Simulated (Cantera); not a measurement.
Feed: 1 mol SiC, 3.2 mol CO2, 8.5 mol N2, equilibrated at 1 atm.

These are equilibrium values from Cantera (NASA tables, ideal gas, pure condensed phases), not measurements of a reactor. Candidate condensed phases: C, Si, SiC, SiO2, Si2N2O, Si3N4; 34 gas species. The tables hold silica as quartz up to 1696 K and as liquid above; real silica turns to tridymite and cristobalite and melts near 1996 K. Kinetics and transport are ignored. All values below are at 1300 °C.

Base state: N2 0.669, CO 0.315, CO2 0.0157 (mole fractions); condensed: SiO2(β-quartz).

Problem. What changes in the equilibrium state with this change: pressure from 1 atm to 9.10e-6 bar?

Solution. 
```
species               before    after
-------------------  -------  -------
N2                     0.669    0.665
CO                     0.315    0.306
CO2                   0.0157   0.0223
SiO                  8.73e-8  0.00667
SiO2(β-quartz), mol    1.000    0.915
```

Problem. What changes in the equilibrium state with this change: CO2 from 3.2 to 0.78 mol?

Solution. 
```csv
species,before,after
N2,0.669,0.883
CO,0.315,0.117
CO2,0.0157,4.98e-6
"SiO2(β-quartz), mol",1.000,0
"C(graphite), mol",0,0.720
"Si2N2O(s), mol",0,0.500
```
